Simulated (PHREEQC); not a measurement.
Dissolve 0.38 mol KH2PO4, 0.00036 mol Na2B4O7 and 0.17 mol KCl per kg of water at 20 °C. It is in equilibrium with CO2 at log p = -3.4 (atm). Otherwise closed; pH follows from the charge balance.

Computed with PHREEQC (ion-association model, wateq4f.dat).

```json
[
 {"quantity": "pH", "before": "4.37", "after": "4.41"},
 {"quantity": "ionic strength (mol/kgw)", "before": "0.552", "after": "0.416"},
 {"quantity": "HPO4-2 (mol/kgw)", "before": "0.00175", "after": "0.00177"},
 {"quantity": "H3PO4 (mol/kgw)", "before": "0.00134", "after": "0.00130"},
 {"quantity": "KHPO4- (mol/kgw)", "before": "0.000366", "after": "0.000309"},
 {"quantity": "NaHPO4- (mol/kgw)", "before": "5.32e-7", "after": "5.84e-7"},
 {"quantity": "SI of Nahcolite (NaHCO3)", "before": "-9.52", "after": "-9.48"},
 {"quantity": "SI of Natron (Na2CO3:10H2O)", "before": "-17.99", "after": "-17.89"}
]
```

Which change was made?
A. temperature from 20 to 85 °C
B. KCl from 0.17 to 0.034 mol/kgw
C. temperature from 20 to 5 °C
D. 0.19 mol/kgw H2SO4 added
E. 0.068 mol/kgw HNO3 added

B, KCl from 0.17 to 0.034 mol/kgw

No solid was allowed to form. H3PO4, which wateq4f.dat lacks, is added to it with the constant of phreeqc.dat.
